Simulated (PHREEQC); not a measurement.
Nickel, zinc or cadmium bath: an equilibrium model

A solution holds 2.2 mmol/kgw Ni(NO3)2 and 20 mmol/kgw FeCl3, at 20 °C. Closed to the air; pH follows from the charge balance.

The numbers come from PHREEQC with the ion-association model, wateq4f.dat.

Give the saturation index SI = log(IAP/K) of Hematite (Fe2O3), Fe(OH)3(a) (Fe(OH)3), Goethite (FeOOH), before anything precipitates. Which could form?

Hematite +11.05; Fe(OH)3(a) -1.18; Goethite +4.53. Supersaturated: Hematite, Goethite. (pH 2.19.)

A positive SI says that a solid can form, not how fast.
